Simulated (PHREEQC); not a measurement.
Part of a PHREEQC output (ion-association model, phreeqc.dat) (species under 1e-09 mol/kgw left out):

```
Initial solution 1.

-----------------------------Solution composition------------------------------

	Elements           Molality       Moles

	C(4)              1.200e-02   1.200e-02
	N(-3)             6.800e-03   6.800e-03
	Na                1.200e-02   1.200e-02
	S(-2)             6.800e-03   6.800e-03

----------------------------Description of solution----------------------------

                                       pH  =   8.104      Charge balance
                                       pe  =   4.000
    Specific Conductance (µS/cm,  25°C)  = 1847
                        Density (g/cm³)  =   1.00228
                               Volume (L)  =   0.99908
                        Activity of water  =   0.999
                 Ionic strength (mol/kgw)  =   1.844e-02
                       Mass of water (kg)  =   1.000e+00
                 Total alkalinity (eq/kg)  =   1.880e-02
                       Total CO2 (mol/kg)  =   1.200e-02
                       Temperature (°C)  =  25.00
                           Pressure (atm)  = 100.00
                  Electrical balance (eq)  =   4.655e-13
 Percent error, 100*(Cat-|An|)/(Cat+|An|)  =   0.00
                               Iterations  =   7
                                  Total H  = 1.110581e+02
                                  Total O  = 5.554206e+01

----------------------------Distribution of species----------------------------

                                               Log       Log       Log    mole V
   Species          Molality    Activity  Molality  Activity     Gamma  cm³/mol

   OH-             1.609e-06   1.403e-06    -5.793    -5.853    -0.060     -3.63
   H+              8.812e-09   7.869e-09    -8.055    -8.104    -0.049      0.00
   H2O             5.551e+01   9.994e-01     1.744    -0.000     0.000     17.99
C(4)          1.200e-02
   HCO3-           1.164e-02   1.025e-02    -1.934    -1.989    -0.056     24.91
   CO2             1.616e-04   1.623e-04    -3.792    -3.790     0.002     34.39
   CO3-2           1.145e-04   6.864e-05    -3.941    -4.163    -0.222     -3.99
   NaHCO3          6.561e-05   6.589e-05    -4.183    -4.181     0.002      1.80
   NaCO3-          1.496e-05   1.309e-05    -4.825    -4.883    -0.058      0.13
N(-3)         6.800e-03
   NH4+            6.409e-03   5.557e-03    -2.193    -2.255    -0.062     18.22
   NH3             3.905e-04   3.922e-04    -3.408    -3.407     0.002     24.58
Na            1.200e-02
   Na+             1.192e-02   1.046e-02    -1.924    -1.981    -0.057     -1.02
   NaHCO3          6.561e-05   6.589e-05    -4.183    -4.181     0.002      1.80
   NaCO3-          1.496e-05   1.309e-05    -4.825    -4.883    -0.058      0.13
S(-2)         6.800e-03
   HS-             6.440e-03   5.614e-03    -2.191    -2.251    -0.060     20.74
   H2S             3.601e-04   3.616e-04    -3.444    -3.442     0.002     36.99
   S-2             1.575e-07   9.371e-08    -6.803    -7.028    -0.225     (0)

------------------------------Saturation indices-------------------------------

  Phase               SI** log IAP   log K(298 K, 100 atm)

  CO2(g)           -2.26     -3.79   -1.53  CO2
  H2(g)           -24.26    -27.41   -3.15  H2
  H2O(g)           -1.47     -0.00    1.47  H2O
  H2S(g)           -2.33    -10.35   -8.03  H2S
  NH3(g)           -5.16     -3.41    1.75  NH3
  O2(g)           -34.71    -37.65   -2.95  O2
  Sulfur           15.95     20.77    4.82  S

**For a gas, SI = log10(fugacity). Fugacity = pressure * phi / 1 atm.
  For ideal gases, phi = 1.
```

Problem. What share of the N does its main species hold, and what mean charge does dissolved N carry?

Solution. NH4+ holds 94 % of the N; over all its species the charge per N is 0.94.

No solid was allowed to form. Under pressure, the constants of complexes without a molar volume in the database are unreliable. Rows of some solids may be left out of the saturation table. The pe isn't typed and stays at its default of 4, so the indices of metals, sulfur and redox gases mean little. Solids without a molar volume get a wrong pressure term in the table.
